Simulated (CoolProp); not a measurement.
The fluid at 293.15 K and 2.29 MPa is throttled through a valve to 1.23 MPa with no heat exchange. The same conditions are run with several fluids, on thermodynamics alone (safety and materials aside).

Values from CoolProp's reference Helmholtz-energy equation of state of each fluid (CHF3 (R23): Penoncello 2003; hydrogen chloride: Thol 2018; CF4 (R14): Platzer 1990; fluorine: de Reuck 1990; methane: Setzmann 1991). The equations of Platzer and Polt are older, rougher fits.

| fluid | temperature change (K) | final density (kg/m³) |
|---|---|---|
| CHF3 (R23) | -16.1 | 43.1 |
| hydrogen chloride | -17.8 | 21.8 |
| CF4 (R14) | -6.2 | 47.9 |
| fluorine | -2.1 | 19.4 |
| methane | -4.8 | 8.43 |
